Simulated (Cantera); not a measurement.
## Reactions in the system Cu-N-O

Standard-state values (1 bar) from the NASA 1993 polynomials, evaluated with Cantera. Values are per mole of reaction as written; species without (g) are pure solids or liquids, kept so even where they would boil at 1 bar.

N(g) + 2 CuO = Cu₂O + NO(g)

```tsv
T (K)	ΔH° (kJ)	ΔS° (J/K)	ΔG° (kJ)	log10 K
300	-240.0	64.5	-259.4	45.16
598	-245.0	53.1	-276.8	24.18
698	-246.8	50.3	-281.9	21.10
798	-248.5	48.0	-286.9	18.78
898	-250.2	46.0	-291.6	16.96
998	-251.9	44.3	-296.1	15.50
1098	-253.4	42.8	-300.4	14.29
1198	-254.9	41.5	-304.6	13.28
```

8 CuO + N₂(g) = 2 NO₂(g) + 4 Cu₂O

| T (K) | ΔH° (kJ) | ΔS° (J/K) | ΔG° (kJ) | log10 K |
|---|---|---|---|---|
| 300 | 634.0 | 317.1 | 538.9 | -93.82 |
| 598 | 618.8 | 282.2 | 450.0 | -39.31 |
| 698 | 613.8 | 274.5 | 422.2 | -31.60 |
| 798 | 609.0 | 268.1 | 395.1 | -25.86 |
| 898 | 604.4 | 262.7 | 368.6 | -21.44 |
| 998 | 599.9 | 257.9 | 342.5 | -17.93 |
| 1098 | 595.7 | 253.8 | 317.0 | -15.08 |
| 1198 | 591.8 | 250.4 | 291.7 | -12.72 |
